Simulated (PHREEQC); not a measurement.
Part of a PHREEQC output (ion-association model, wateq4f.dat) (species under 1e-09 mol/kgw left out):

```
Initial solution 1.

-----------------------------Solution composition------------------------------

	Elements           Molality       Moles

	Cl                4.500e-05   4.500e-05
	Cu(2)             4.700e-03   4.700e-03
	N(5)              9.400e-03   9.400e-03
	Na                4.500e-05   4.500e-05
	S(6)              1.700e-04   1.700e-04

----------------------------Description of solution----------------------------

                                       pH  =   3.517      Charge balance
                                       pe  =   4.000
                        Activity of water  =   1.000
                 Ionic strength (mol/kgw)  =   1.447e-02
                       Mass of water (kg)  =   1.000e+00
                 Total alkalinity (eq/kg)  =  -3.400e-04
                       Temperature (°C)  =  25.00
                  Electrical balance (eq)  =   1.840e-16
 Percent error, 100*(Cat-|An|)/(Cat+|An|)  =   0.00
                               Iterations  =  11
                                  Total H  = 1.110128e+02
                                  Total O  = 5.553510e+01

----------------------------Distribution of species----------------------------

                                               Log       Log       Log    mole V
   Species          Molality    Activity  Molality  Activity     Gamma  cm³/mol

   H+              3.376e-04   3.042e-04    -3.472    -3.517    -0.045      0.00
   H2O             5.551e+01   9.998e-01     1.744    -0.000     0.000     18.07
Cl            4.500e-05
   Cl-             4.465e-05   3.946e-05    -4.350    -4.404    -0.054     (0)
   CuCl+           3.536e-07   3.130e-07    -6.451    -6.504    -0.053     (0)
Cu(2)         4.700e-03
   Cu+2            4.654e-03   2.948e-03    -2.332    -2.531    -0.198     (0)
   CuSO4           4.555e-05   4.571e-05    -4.341    -4.340     0.001     (0)
   CuCl+           3.536e-07   3.130e-07    -6.451    -6.504    -0.053     (0)
   CuOH+           1.094e-07   9.688e-08    -6.961    -7.014    -0.053     (0)
   Cu2(OH)2+2      6.663e-09   4.107e-09    -8.176    -8.387    -0.210     (0)
N(5)          9.400e-03
   NO3-            9.400e-03   8.285e-03    -2.027    -2.082    -0.055     (0)
Na            4.500e-05
   Na+             4.498e-05   3.992e-05    -4.347    -4.399    -0.052     (0)
   NaSO4-          1.707e-08   1.519e-08    -7.768    -7.818    -0.051     (0)
S(6)          1.700e-04
   SO4-2           1.219e-04   7.595e-05    -3.914    -4.119    -0.205     (0)
   CuSO4           4.555e-05   4.571e-05    -4.341    -4.340     0.001     (0)
   HSO4-           2.532e-06   2.246e-06    -5.596    -5.649    -0.052     (0)
   NaSO4-          1.707e-08   1.519e-08    -7.768    -7.818    -0.051     (0)

------------------------------Saturation indices-------------------------------

  Phase               SI** log IAP   log K(298 K,   1 atm)

  Antlerite        -5.93      2.36    8.29  Cu3(OH)4SO4
  Atacamite        -6.25      1.09    7.34  Cu2(OH)3Cl
  Brochantite      -8.48      6.86   15.34  Cu4(OH)6SO4
  Chalcanthite     -4.01     -6.65   -2.64  CuSO4:5H2O
  Cu(OH)2          -4.14      4.50    8.64  Cu(OH)2
  Cu2(OH)3NO3      -5.83      3.41    9.24  Cu2(OH)3NO3
  CuOCuSO4        -13.68     -2.15   11.53  CuO:CuSO4
  CuSO4            -9.66     -6.65    3.01  CuSO4
  H2(g)           -15.03    -18.18   -3.15  H2
  H2O(g)           -1.51     -0.00    1.51  H2O
  Halite          -10.38     -8.80    1.58  NaCl
  Langite          -9.93      6.86   16.79  Cu4(OH)6SO4:H2O
  Melanothallite  -15.07    -11.34    3.73  CuCl2
  Mirabilite      -11.80    -12.92   -1.11  Na2SO4:10H2O
  O2(g)           -53.12    -56.01   -2.89  O2
  Tenorite         -3.12      4.50    7.62  CuO
  Thenardite      -12.74    -12.92   -0.18  Na2SO4

**For a gas, SI = log10(fugacity). Fugacity = pressure * phi / 1 atm.
  For ideal gases, phi = 1.
```

What share of the S does its main species hold, and what mean charge does dissolved S carry?

SO4-2 holds 72 % of the S; over all its species the charge per S is -1.45.

Precipitation was switched off in this run. Complexes and solids missing from the database can't appear. Rows of some solids may be left out of the saturation table. The pe isn't typed and stays at its default of 4, so the indices of metals, sulfur and redox gases mean little.
